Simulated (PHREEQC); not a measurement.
Metal-bearing waste water: an equilibrium model

Solution (25 °C): 0.01 mol/kgw CuSO4, 0.0029 mol/kgw CaCl2 and 0.0029 mol/kgw NaHF2. Closed to the air; pH follows from the charge balance.

Equilibrium calculation in PHREEQC: ion-association model, phreeqc.dat.

**Question.** Give the saturation index SI = log(IAP/K) of Fluorite (CaF2), Gypsum (CaSO4:2H2O), before anything precipitates. Which could form?

**Answer.** Fluorite +2.56; Gypsum -0.85. Supersaturated: Fluorite. (pH 3.30.)

A positive SI says that a solid can form, not how fast.
